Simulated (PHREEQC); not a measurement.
Synthetic water in mg/kgw, 25 °C, pH 5.81, pe 10.2: Na 12.2; K 2.46; Ca 7.9; Mg 0.3; Cl 6.08; S(6) as SO4 27.2; Alkalinity as HCO3 16.4; Ba 2.88; Ni 0.0296; Pb 0.0504.

Valence states are taken as typed.

All values are PHREEQC results (ion-association model, wateq4f.dat), not measurements.

Precipitation was switched off in this run.

Problem. Order these Ba species by the share of Ba that they hold, largest first: BaHCO3+, Ba+2, BaSO4.

Solution. Ba+2 (91 %), BaSO4 (8.8 %), BaHCO3+ (0.20 %)

The pH is 5.81 and the ionic strength 0.00151 mol/kgw. Examples of supersaturated solids here: Barite. Others may be too.
